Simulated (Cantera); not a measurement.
Source: NASA polynomial tables (part measured, part estimated), evaluated in Cantera. Values are per mole of reaction as written; species without (g) are pure solids or liquids, kept so even where they would boil at 1 bar. NbO: taken at fixed stoichiometry.

Problem. Between 300 and 1875 K, where is each reaction favourable under standard conditions?
- 2 NbO + 3 NO(g) → Nb2O5 + 3 N(g)

Solution. 
- 2 NbO + 3 NO(g) → Nb2O5 + 3 N(g): ΔG° is 122 kJ at 300 K and 259 kJ at 1875 K; it stays positive (K < 1). ΔH° is 239 kJ and ΔS° -10 J/K at 1875 K.
